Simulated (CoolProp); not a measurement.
A simple Rankine cycle with CF3OCH3 (HFE-143m): condensing at 308.15 K, boiler at 2.67 MPa, turbine inlet 377.2 K, turbine efficiency 0.75, pump efficiency 0.6, no recuperator. Each further row changes one setting.

Computed with CoolProp (reference Helmholtz-energy equation of state, Akasaka 2012).

```tsv
case	thermal efficiency (%)	net work (kJ/kg)	heat in (kJ/kg)	turbine exit temperature (K)	volume ratio over the turbine
as stated	8.4	17.8	211	329.8	4.04
turbine inlet 397.2 K	8.6	20.7	241	353.8	3.80
condensing temperature 300.15 K	9.6	21.4	223	323.4	5.08
boiler pressure 1.87 MPa	6.6	15.0	228	347.6	2.57
turbine efficiency 0.65	7.1	15.0	211	332.3	4.09
```
